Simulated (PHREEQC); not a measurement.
PHREEQC input (ion-association model, phreeqc.dat):

```
SOLUTION 1
  temp 20
  units mol/kgw
  pH 7 charge
  F 0.614
  N(-3) 0.22
  Si 0.029
  S(6) 0.00029
END
```

Output:

```
Initial solution 1.

-----------------------------Solution composition------------------------------

	Elements           Molality       Moles

	F                 6.140e-01   6.140e-01
	N(-3)             2.200e-01   2.200e-01
	S(6)              2.900e-04   2.900e-04
	Si                2.900e-02   2.900e-02

----------------------------Description of solution----------------------------

                                       pH  =   2.613      Charge balance
                                       pe  =   4.000
    Specific Conductance (µS/cm,  20°C)  = 15526
                        Density (g/cm³)  =   1.00564
                               Volume (L)  =   1.01105
                        Activity of water  =   0.989
                 Ionic strength (mol/kgw)  =   2.521e-01
                       Mass of water (kg)  =   1.000e+00
                 Total alkalinity (eq/kg)  =  -3.946e-01
                       Temperature (°C)  =  20.00
                  Electrical balance (eq)  =  -3.034e-11
 Percent error, 100*(Cat-|An|)/(Cat+|An|)  =  -0.00
                               Iterations  =  10
                                  Total H  = 1.121710e+02
                                  Total O  = 5.550738e+01

----------------------------Distribution of species----------------------------

                                               Log       Log       Log    mole V
   Species          Molality    Activity  Molality  Activity     Gamma  cm³/mol

   H+              3.086e-03   2.438e-03    -2.511    -2.613    -0.102      0.00
   OH-             4.026e-12   2.778e-12   -11.395   -11.556    -0.161     -3.63
   H2O             5.551e+01   9.894e-01     1.744    -0.005     0.000     18.05
F             6.140e-01
   HF              2.052e-01   2.174e-01    -0.688    -0.663     0.025     12.26
   F-              9.422e-02   6.501e-02    -1.026    -1.187    -0.161     -0.96
   HF2-            7.030e-02   5.202e-02    -1.153    -1.284    -0.131     22.23
   SiF6-2          2.900e-02   8.037e-03    -1.538    -2.095    -0.557     43.92
H(0)          8.353e-17
   H2              4.177e-17   4.426e-17   -16.379   -16.354     0.025     28.61
N(-3)         2.200e-01
   NH4+            2.199e-01   1.453e-01    -0.658    -0.838    -0.180     18.11
   NH4SO4-         1.127e-04   8.337e-05    -3.948    -4.079    -0.131     37.21
   NH3             2.237e-08   2.371e-08    -7.650    -7.625     0.025     24.19
O(0)          0.000e+00
   O2              0.000e+00   0.000e+00   -61.348   -61.322     0.025     29.98
S(6)          2.900e-04
   SO4-2           1.645e-04   4.454e-05    -3.784    -4.351    -0.567     15.49
   NH4SO4-         1.127e-04   8.337e-05    -3.948    -4.079    -0.131     37.21
   HSO4-           1.282e-05   9.488e-06    -4.892    -5.023    -0.131     40.31
Si            2.900e-02
   SiF6-2          2.900e-02   8.037e-03    -1.538    -2.095    -0.557     43.92
   H4SiO4          1.127e-15   1.195e-15   -14.948   -14.923     0.025     52.53
   H3SiO4-         8.590e-23   6.037e-23   -22.066   -22.219    -0.153     28.26
   H2SiO4-2        4.156e-33   1.204e-33   -32.381   -32.919    -0.538     (0)

------------------------------Saturation indices-------------------------------

  Phase               SI** log IAP   log K(293 K,   1 atm)

  Chalcedony      -11.30    -14.91   -3.61  SiO2
  H2(g)           -13.27    -16.35   -3.09  H2
  H2O(g)           -1.64     -0.00    1.63  H2O
  NH3(g)           -9.53     -7.63    1.90  NH3
  O2(g)           -58.47    -61.32   -2.85  O2
  Quartz          -10.86    -14.91   -4.06  SiO2
  SiO2(a)         -12.16    -14.91   -2.75  SiO2

**For a gas, SI = log10(fugacity). Fugacity = pressure * phi / 1 atm.
  For ideal gases, phi = 1.
```

Precipitation was switched off in this run. SiF6-2 is the database's only silicon fluoride. Rows of some solids may be left out of the saturation table. The pe isn't typed and stays at its default of 4, so the indices of metals, sulfur and redox gases mean little. The printed conductance leaves out ions that have no diffusion coefficient in the database.
